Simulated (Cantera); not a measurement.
**Premixed flame**

A freely propagating, adiabatic, planar premixed flame of C₂H₄ : O₂ : N₂ : CO₂ = 1 : 2.14 : 8.06 : 0.49 (molar parts), equivalence ratio 1.4, unburnt at 625 K and 250000 Pa; unity-Lewis-number transport, grid criteria slope 0.08 and curve 0.16, no radiation.

Cantera simulation using GRI-Mech 3.0 (53 species, 325 reactions); the numbers are that mechanism's predictions, not measurements. GRI-Mech 3.0 was tuned for natural gas; its chemistry of ethylene as a main component is partial and can be far from experiment. Unity Lewis numbers drop preferential diffusion, which matters most where H2 and H carry the flame. Burning velocities carry a grid error of a few per cent, more on coarse grids.

| z (mm) | T (K) | u (m/s) | x C₂H₄ | x O₂ | x CO₂ | x NO | x H₂O₂ | x CH₂CO |
|---|---|---|---|---|---|---|---|---|
| -0.347 | 625 | 1.49 | 0.0855 | 0.183 | 0.0419 | <1e-8 | 2.09e-7 | 7.01e-7 |
| -0.231 | 626 | 1.50 | 0.0855 | 0.183 | 0.0419 | <1e-8 | 1.70e-6 | 5.75e-6 |
| -0.173 | 631 | 1.51 | 0.0851 | 0.182 | 0.0420 | 2.38e-8 | 8.09e-6 | 2.80e-5 |
| -0.116 | 673 | 1.61 | 0.0824 | 0.178 | 0.0425 | 2.27e-7 | 5.52e-5 | 0.000214 |
| -0.0578 | 1033 | 2.52 | 0.0583 | 0.137 | 0.0471 | 4.62e-6 | 0.000235 | 0.00196 |
| -0.0289 | 1450 | 3.65 | 0.0292 | 0.0886 | 0.0532 | 1.33e-5 | 8.92e-5 | 0.00360 |
| 0 | 1820 | 4.70 | 0.00725 | 0.0456 | 0.0602 | 2.74e-5 | 2.27e-6 | 0.00223 |
| 0.0289 | 2039 | 5.32 | 0.000749 | 0.0207 | 0.0670 | 4.86e-5 | 4.96e-7 | 0.000528 |
| 0.0578 | 2127 | 5.56 | 3.68e-5 | 0.0101 | 0.0729 | 7.03e-5 | 2.55e-7 | 7.22e-5 |
| 0.116 | 2177 | 5.68 | 4.81e-8 | 0.00484 | 0.0799 | 9.47e-5 | 1.95e-7 | 8.99e-7 |
| 0.231 | 2224 | 5.78 | <1e-8 | 0.00316 | 0.0838 | 0.000109 | 1.50e-7 | <1e-8 |
| 0.462 | 2275 | 5.89 | <1e-8 | 0.00196 | 0.0856 | 0.000119 | 1.05e-7 | <1e-8 |
| 0.924 | 2321 | 5.99 | <1e-8 | 0.000994 | 0.0871 | 0.000129 | 6.57e-8 | <1e-8 |
x: mole fraction of selected species; z is measured from the peak of heat release.

```
Item                         Value
------------------------  --------
laminar burning velocity  149 cm/s
thermal thickness         0.116 mm
peak x(H₂O₂)              0.000236
peak x(CH₂CO)              0.00362
grid points                    143
```
